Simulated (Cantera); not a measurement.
Input (Python, Cantera):

```python
import numpy as np
import cantera as ct

gas = ct.Solution("gri30.yaml")
gas.TPX = 1550, 110000, {'C2H4': 1, 'O2': 5.66, 'N2': 50}
reactor = ct.IdealGasReactor(gas, energy="on", clone=False)
net = ct.ReactorNet([reactor])
net.rtol, net.atol = 1e-08, 1e-16
show = ['C2H4', 'O2', 'HCO', 'CH2O', 'CH2CO', 'C2H6']
times = np.geomspace(8e-06, 0.2, 14)

steps = ct.SolutionArray(gas, extra=["t"])
rows = []
print(f"{'t/s':>10s}{'T/K':>9s}{'P/Pa':>11s}" + "".join(f"{s:>11s}" for s in show))
for t in times:
    while net.time < t:
        t_next = net.step()
        steps.append(gas.state, t=t_next)
    rows.append([np.interp(t, steps.t, y) for y in (steps.T, steps.P, *steps(*show).X.T)])
    print(f"{t:10.3e}{rows[-1][0]:9.1f}{rows[-1][1]:11.4g}" + "".join(f"{x:11.3e}" for x in rows[-1][2:]))
rate = np.gradient(steps.T, steps.t)
print("integrator steps:", len(steps.t))
if steps.T.max() > steps.T[0] + 200:
    print(f"time of steepest temperature rise: {steps.t[rate.argmax()]:.4e} s")
gas.TPX = 1550, 110000, {'C2H4': 1, 'O2': 5.66, 'N2': 50}
gas.equilibrate("UV")
print(f"equilibrium (UV): T = {gas.T:.1f} K  " + "  ".join(f"{s} {gas[s].X[0]:.3e}" for s in show))
```

It prints:

```
       t/s      T/K       P/Pa       C2H4         O2        HCO       CH2O      CH2CO       C2H6
 8.000e-06   1550.0    1.1e+05  1.765e-02  9.989e-02  1.616e-09  1.619e-08  5.294e-08  3.463e-14
 1.743e-05   1550.0    1.1e+05  1.764e-02  9.989e-02  3.254e-08  3.937e-07  1.312e-06  2.837e-11
 3.799e-05   1559.5  1.108e+05  1.557e-02  9.759e-02  2.040e-05  3.236e-04  7.520e-04  4.355e-06
 8.279e-05   1984.8  1.439e+05  1.487e-21  5.050e-02  2.314e-08  2.362e-11  4.115e-15  1.602e-27
 1.804e-04   2116.2  1.523e+05  3.700e-27  4.752e-02  7.550e-09  8.846e-12  3.419e-20  2.018e-33
 3.932e-04   2224.6  1.591e+05  1.564e-28  4.711e-02  1.632e-09  2.950e-12  6.289e-21  3.041e-35
 8.569e-04   2289.9  1.631e+05  5.189e-30  4.670e-02  2.608e-10  7.839e-13  6.897e-22  4.426e-37
 1.867e-03   2313.6  1.646e+05  7.244e-31  4.649e-02  7.970e-11  3.254e-13  1.543e-22 -8.807e-38
 4.069e-03   2315.5  1.647e+05  5.149e-31  4.634e-02  6.751e-11  2.872e-13  1.247e-22  2.524e-38
 8.868e-03   2314.1  1.646e+05  4.998e-31  4.608e-02  6.659e-11  2.841e-13  1.216e-22  2.452e-38
 1.933e-02   2311.4  1.644e+05  4.731e-31  4.556e-02  6.499e-11  2.785e-13  1.161e-22  2.327e-38
 4.211e-02   2306.9  1.641e+05  4.313e-31  4.472e-02  6.243e-11  2.695e-13  1.073e-22  2.129e-38
 9.178e-02   2301.6  1.637e+05  3.856e-31  4.371e-02  5.951e-11  2.592e-13  9.733e-23  1.912e-38
 2.000e-01   2298.3  1.634e+05  3.594e-31  4.309e-02  5.777e-11  2.530e-13  9.154e-23  1.788e-38
integrator steps: 1522
time of steepest temperature rise: 5.0376e-05 s
equilibrium (UV): T = 2297.7 K  C2H4 4.553e-31  O2 4.297e-02  HCO 5.745e-11  CH2O 2.519e-13  CH2CO 1.262e-22  C2H6 3.318e-38
```

Model: GRI-Mech 3.0 (53 species, 325 reactions), integrated in Cantera. GRI-Mech 3.0 was tuned for natural gas; its chemistry of ethylene as a main component is partial and can be far from experiment.
